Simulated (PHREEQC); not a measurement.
Brine: an equilibrium model

A solution holds 0.52 mol/kgw MgSO4, 0.021 mol/kgw NaHCO3 and 0.00036 mol/kgw H4SiO4, at 20 °C. Closed to the air; pH follows from the charge balance.

The numbers come from PHREEQC with the Pitzer model, pitzer.dat.

Task: Give the saturation index SI = log(IAP/K) of Hexahydrite (MgSO4:6H2O), Epsomite (MgSO4:7H2O), Thenardite (Na2SO4), Magnesite (MgCO3), before anything precipitates. Which could form?

Result: Hexahydrite -1.27; Epsomite -0.95; Thenardite -5.12; Magnesite +1.48. Supersaturated: Magnesite. (pH 7.28.)

In brines, pH and single-ion activities rest on the MacInnes convention.
